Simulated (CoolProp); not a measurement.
Vapour-liquid equilibrium of R125 (1) + CF3OCH3 (HFE-143m) (2) at 1.25 °C; x and y are mole fractions of (1).

The numbers come from the multi-fluid Helmholtz-energy mixture model, Lemmon 2005 and Akasaka 2012; pair parameters Bell 2016 in CoolProp.

Question: Give the bubble pressure and the first vapour's composition at x = 0.2, 0.8, 0.95. Is there an azeotrope?

Answer: x = 0.2: 0.3444 MPa, y = 0.361; x = 0.8: 0.6042 MPa, y = 0.901; x = 0.95: 0.6737 MPa, y = 0.977. No azeotrope shows between x = 0.05 and 0.95.

Pair parameters are fitted to limited data, so mixtures are less certain than the pure fluids.
